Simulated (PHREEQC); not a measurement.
PHREEQC input (ion-association model, wateq4f.dat):

```
SOLUTION 1
  temp 35
  units mmol/kgw
  pH 7 charge
  B 1
  Na 3.4
  Cl 18
  Li 18
END
```

Output (species under 1e-10 mol/kgw left out):

```
Initial solution 1.

-----------------------------Solution composition------------------------------

	Elements           Molality       Moles

	B                 1.000e-03   1.000e-03
	Cl                1.800e-02   1.800e-02
	Li                1.800e-02   1.800e-02
	Na                3.400e-03   3.400e-03

----------------------------Description of solution----------------------------

                                       pH  =  11.005      Charge balance
                                       pe  =   4.000
                        Activity of water  =   0.999
                 Ionic strength (mol/kgw)  =   2.140e-02
                       Mass of water (kg)  =   1.000e+00
                 Total alkalinity (eq/kg)  =   3.400e-03
                       Temperature (°C)  =  35.00
                  Electrical balance (eq)  =  -1.769e-14
 Percent error, 100*(Cat-|An|)/(Cat+|An|)  =  -0.00
                               Iterations  =   7
                                  Total H  = 1.110169e+02
                                  Total O  = 5.551163e+01

----------------------------Distribution of species----------------------------

                                               Log       Log       Log    mole V
   Species          Molality    Activity  Molality  Activity     Gamma  cm³/mol

   OH-             2.412e-03   2.077e-03    -2.618    -2.683    -0.065     (0)
   H2O             5.551e+01   9.993e-01     1.744    -0.000     0.000     18.12
B             1.000e-03
   H2BO3-          9.879e-04   8.452e-04    -3.005    -3.073    -0.068     (0)
   H3BO3           1.210e-05   1.216e-05    -4.917    -4.915     0.002     (0)
Cl            1.800e-02
   Cl-             1.800e-02   1.551e-02    -1.745    -1.809    -0.065     (0)
Li            1.800e-02
   Li+             1.800e-02   1.572e-02    -1.745    -1.804    -0.059     (0)
Na            3.400e-03
   Na+             3.400e-03   2.947e-03    -2.469    -2.531    -0.062     (0)

------------------------------Saturation indices-------------------------------

  Phase               SI** log IAP   log K(308 K,   1 atm)

  H2(g)           -30.01    -33.20   -3.19  H2
  H2O(g)           -1.26     -0.00    1.26  H2O
  Halite           -5.94     -4.34    1.60  NaCl
  O2(g)           -19.90    -22.85   -2.96  O2

**For a gas, SI = log10(fugacity). Fugacity = pressure * phi / 1 atm.
  For ideal gases, phi = 1.
```

This is a speciation only: nothing precipitates in the calculation. Species that the database lacks are ignored. Rows of some solids may be left out of the saturation table. The pe isn't typed and stays at its default of 4, so the indices of metals, sulfur and redox gases mean little. Solids whose constants lack an enthalpy keep their 25 °C log K in the table.
